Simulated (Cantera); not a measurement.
Cantera run:

```python
import numpy as np
import cantera as ct

gas_names = """
    H2O2 NO2 NH3 ZrO2
""".split()
cond_names = """
    Zr(a) Zr(b) Zr(L)
""".split()


# ... load() reads the species with a 1 bar reference pressure and builds the phases ...
species = {s.name: s for s in load("nasa_gas.yaml", gas_names) + load("nasa_condensed.yaml", cond_names)}
# Each term lists the table entries of one substance; the one whose range holds T is used.
reactions = {
    '3 H2O2(g) + 5 Zr + 2 NO2(g) = 2 NH3(g) + 5 ZrO2(g)':
        [(-3, ['H2O2']), (-5, ['Zr(a)', 'Zr(b)', 'Zr(L)']), (-2, ['NO2']), (2, ['NH3']), (5, ['ZrO2'])],
}


def pick(names, T):
    return next(species[n] for n in names if species[n].thermo.min_temp <= T <= species[n].thermo.max_temp)


results = []
for label, terms in reactions.items():
    print(label)
    print("     T/K   dH/kJ  dS/(J/K)   dG/kJ   log10 K")
    for T in [300, 1898, 2048, 2198, 2348, 2498, 2648, 2798, 2948]:
        used = [(nu, pick(names, T)) for nu, names in terms]
        dH = sum(nu * s.thermo.h(T) for nu, s in used) / 1e6
        dS = sum(nu * s.thermo.s(T) for nu, s in used) / 1e3
        dG = dH - T * dS / 1e3
        logK = -dG * 1e6 / (ct.gas_constant * T * np.log(10))
        results.append((label, T, dH, dS, dG, logK, [s.name for _, s in used]))
        print(f"{T:8g} {dH:8.1f} {dS:8.1f} {dG:8.1f} {logK:8.2f}")
```

Output:

```
3 H2O2(g) + 5 Zr + 2 NO2(g) = 2 NH3(g) + 5 ZrO2(g)
     T/K   dH/kJ  dS/(J/K)   dG/kJ   log10 K
     300  -1182.3    375.8  -1295.1   225.49
    1898  -1277.1    283.4  -1814.9    49.95
    2048  -1288.4    277.6  -1857.0    47.36
    2198  -1407.9    221.4  -1894.6    45.02
    2348  -1425.3    213.8  -1927.2    42.87
    2498  -1442.9    206.5  -1958.7    40.96
    2648  -1460.5    199.6  -1989.2    39.24
    2798  -1478.4    193.1  -2018.6    37.68
    2948  -1496.3    186.8  -2047.1    36.27
```

Cantera with NASA thermochemical tables; ideal gases at 1 bar, condensed phases pure. Condensed species are held in their standard states even where they would react or evaporate.
